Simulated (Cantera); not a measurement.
A perfectly stirred reactor is fed with C2H4 : O2 : N2 = 1 : 4.05 : 15.2 (molar parts), equivalence ratio 0.74, at 0.440 bar; it is adiabatic with a 475 K inlet, and is followed from long to short residence time, starting on the burning branch (τ in s: 0.039, 0.015, 0.0057, 0.0022, 0.00085, 0.00033, 0.00013, 4.8e-05, 1.9e-05).

Cantera simulation using GRI-Mech 3.0 (53 species, 325 reactions); the numbers are that mechanism's predictions, not measurements. GRI-Mech 3.0 was tuned for natural gas; its chemistry of ethylene as a main component is partial and can be far from experiment.

Task: Predict: blow-out, bracketed by the residence times tried; x(C2H4) at τ = 39.0 ms; x(O2) at τ = 39.0 ms; x(HO2) at τ = 39.0 ms; x(C2H2) at τ = 39.0 ms; x(C2H4) at τ = 0.850 ms; x(O2) at τ = 0.850 ms; x(HO2) at τ = 0.850 ms; x(C2H2) at τ = 0.850 ms.

Result: 
| Quantity | Value |
|---|---|
| blow-out, bracketed by the residence times tried | burning at 0.130 ms, out at 48.0 µs |
| x(C2H4) at τ = 39.0 ms | 4.21e-6 |
| x(O2) at τ = 39.0 ms | 0.0537 |
| x(HO2) at τ = 39.0 ms | 1.71e-6 |
| x(C2H2) at τ = 39.0 ms | 1.72e-6 |
| x(C2H4) at τ = 0.850 ms | 7.06e-5 |
| x(O2) at τ = 0.850 ms | 0.0618 |
| x(HO2) at τ = 0.850 ms | 8.03e-6 |
| x(C2H2) at τ = 0.850 ms | 1.27e-5 |
